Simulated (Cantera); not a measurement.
Standard-state values (1 bar) from the NASA 1993 polynomials, evaluated with Cantera. Values are per mole of reaction as written; species without (g) are pure solids or liquids, kept so even where they would boil at 1 bar.

**Question.** Between 473 and 973 K, where is each reaction favourable under standard conditions?
- Ca(OH)2 ⇌ Ca(g) + 2 OH(g)
- Ca(OH)2 ⇌ Ca(g) + O(g) + H2O(g)
- 3 Ca(OH)2 ⇌ 3 H2O(g) + O3(g) + 3 Ca(g)

**Answer.** 
- Ca(OH)2 ⇌ Ca(g) + 2 OH(g): ΔG° is 1036 kJ at 473 K and 825 kJ at 973 K; it stays positive (K < 1). ΔH° is 1224 kJ and ΔS° 410 J/K at 973 K.
- Ca(OH)2 ⇌ Ca(g) + O(g) + H2O(g): ΔG° is 973 kJ at 473 K and 772 kJ at 973 K; it stays positive (K < 1). ΔH° is 1152 kJ and ΔS° 390 J/K at 973 K.
- 3 Ca(OH)2 ⇌ 3 H2O(g) + O3(g) + 3 Ca(g): ΔG° is 2429 kJ at 473 K and 1958 kJ at 973 K; it stays positive (K < 1). ΔH° is 2841 kJ and ΔS° 908 J/K at 973 K.
